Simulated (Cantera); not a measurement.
Charge: 1 mol SiC, 0.21 mol N2O, 12 mol N2.

Equilibrium computed with Cantera from the NASA thermochemical tables; the gas is ideal and each condensed phase is pure. Candidate condensed phases: C, Si, SiC, SiO2, Si2N2O, Si3N4; 34 gas species. Mutual solubility and eutectic melting of coexisting phases are not modelled. The numbers say what is thermodynamically allowed, not how fast it happens.

### Question
What condenses at these points (T in K, P in Pa): (1225, 130); (1525, 130); (1300, 130); (1450, 0.10); (2050, 1000000); (1675, 1000000); (1975, 3.6); (2125, 170000)?

### Answer
```
T (K)  P in Pa      condensed phases  Si condensed (%)
-----  -------  --------------------  ----------------
1225       130    C + Si2N2O + Si3N4             100.0
1525       130          SiC + Si2N2O              98.5
1300       130      C + SiC + Si2N2O             100.0
1450      0.10                   SiC              89.2
2050   1000000  SiC + Si2N2O + Si3N4              99.6
1675   1000000    C + Si2N2O + Si3N4             100.0
1975       3.6               C + SiC              36.2
2125    170000           SiC + Si3N4              92.0
```
